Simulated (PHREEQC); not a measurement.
PHREEQC input (ion-association model, wateq4f.dat):

```
SOLUTION 1
  temp 20
  units mol/kgw
  pH 7 charge
  Cl 0.64
  Cs 0.64
END
```

Output (species under 1e-10 mol/kgw left out):

```
Initial solution 1.

-----------------------------Solution composition------------------------------

	Elements           Molality       Moles

	Cl                6.400e-01   6.400e-01
	Cs                6.400e-01   6.400e-01

----------------------------Description of solution----------------------------

                                       pH  =   7.044      Charge balance
                                       pe  =   4.000
                        Activity of water  =   0.978
                 Ionic strength (mol/kgw)  =   6.400e-01
                       Mass of water (kg)  =   1.000e+00
                 Total alkalinity (eq/kg)  =  -2.933e-17
                       Temperature (°C)  =  20.00
                  Electrical balance (eq)  =   2.514e-16
 Percent error, 100*(Cat-|An|)/(Cat+|An|)  =   0.00
                               Iterations  =   4
                                  Total H  = 1.110124e+02
                                  Total O  = 5.550622e+01

----------------------------Distribution of species----------------------------

                                               Log       Log       Log    mole V
   Species          Molality    Activity  Molality  Activity     Gamma  cm³/mol

   H+              1.194e-07   9.045e-08    -6.923    -7.044    -0.120      0.00
   OH-             1.194e-07   7.343e-08    -6.923    -7.134    -0.211     (0)
   H2O             5.551e+01   9.782e-01     1.744    -0.010     0.000     18.05
Cl            6.400e-01
   Cl-             6.400e-01   4.025e-01    -0.194    -0.395    -0.201     (0)
Cs            6.400e-01
   Cs+             6.400e-01   4.770e-01    -0.194    -0.321    -0.128     (0)

------------------------------Saturation indices-------------------------------

  Phase               SI** log IAP   log K(293 K,   1 atm)

  H2(g)           -22.09    -25.22   -3.13  H2
  H2O(g)           -1.65     -0.01    1.64  H2O
  O2(g)           -40.76    -43.61   -2.85  O2

**For a gas, SI = log10(fugacity). Fugacity = pressure * phi / 1 atm.
  For ideal gases, phi = 1.
```

No solid was allowed to form. Complexes and solids missing from the database can't appear. Rows of some solids may be left out of the saturation table. The pe isn't typed and stays at its default of 4, so the indices of metals, sulfur and redox gases mean little.
